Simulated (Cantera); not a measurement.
A Cantera script and its output.

```python
import numpy as np
import cantera as ct

gas = ct.Solution("gri30.yaml")
gas.TPX = 1100, 500000, {'CH4': 1, 'O2': 4.55, 'N2': 17.1}
reactor = ct.IdealGasReactor(gas, energy="on", clone=False)
net = ct.ReactorNet([reactor])
net.rtol, net.atol = 1e-08, 1e-16
show = ['CH4', 'O2', 'CH2O', 'H2O2', 'C2H4']
times = np.geomspace(3e-06, 10, 12)

steps = ct.SolutionArray(gas, extra=["t"])
rows = []
print(f"{'t/s':>10s}{'T/K':>9s}{'P/Pa':>11s}" + "".join(f"{s:>11s}" for s in show))
for t in times:
    while net.time < t:
        t_next = net.step()
        steps.append(gas.state, t=t_next)
    rows.append([np.interp(t, steps.t, y) for y in (steps.T, steps.P, *steps(*show).X.T)])
    print(f"{t:10.3e}{rows[-1][0]:9.1f}{rows[-1][1]:11.4g}" + "".join(f"{x:11.3e}" for x in rows[-1][2:]))
rate = np.gradient(steps.T, steps.t)
print("integrator steps:", len(steps.t))
if steps.T.max() > steps.T[0] + 200:
    print(f"time of steepest temperature rise: {steps.t[rate.argmax()]:.4e} s")
gas.TPX = 1100, 500000, {'CH4': 1, 'O2': 4.55, 'N2': 17.1}
gas.equilibrate("UV")
print(f"equilibrium (UV): T = {gas.T:.1f} K  " + "  ".join(f"{s} {gas[s].X[0]:.3e}" for s in show))
```

Result:

```
       t/s      T/K       P/Pa        CH4         O2       CH2O       H2O2       C2H4
 3.000e-06   1100.0      5e+05  4.415e-02  2.009e-01  3.097e-12  6.072e-13  2.122e-18
 1.175e-05   1100.0      5e+05  4.415e-02  2.009e-01  4.809e-11  9.222e-12  1.876e-16
 4.604e-05   1100.0      5e+05  4.415e-02  2.009e-01  7.482e-10  1.352e-10  1.277e-14
 1.803e-04   1100.0      5e+05  4.415e-02  2.009e-01  1.239e-08  1.782e-09  9.040e-13
 7.064e-04   1100.0      5e+05  4.415e-02  2.009e-01  2.580e-07  1.645e-08  9.549e-11
 2.767e-03   1100.1      5e+05  4.414e-02  2.009e-01  7.029e-06  7.385e-08  1.428e-08
 1.084e-02   1101.1  5.005e+05  4.401e-02  2.008e-01  8.425e-05  3.681e-07  5.039e-07
 4.247e-02   2271.5  1.034e+06  9.929e-21  1.098e-01  2.387e-13  3.793e-07  1.100e-31
 1.664e-01   2255.5  1.026e+06  7.623e-21  1.069e-01  2.017e-13  3.582e-07  6.873e-32
 6.517e-01   2255.2  1.026e+06  7.579e-21  1.068e-01  2.010e-13  3.577e-07  6.803e-32
 2.553e+00   2255.2  1.026e+06  7.579e-21  1.068e-01  2.010e-13  3.577e-07  6.803e-32
 1.000e+01   2255.2  1.026e+06  7.579e-21  1.068e-01  2.010e-13  3.577e-07  6.803e-32
integrator steps: 2233
time of steepest temperature rise: 2.6208e-02 s
equilibrium (UV): T = 2255.2 K  CH4 1.159e-20  O2 1.068e-01  CH2O 2.010e-13  H2O2 3.577e-07  C2H4 8.852e-32
```

Detailed kinetics in Cantera: GRI-Mech 3.0 (53 species, 325 reactions).
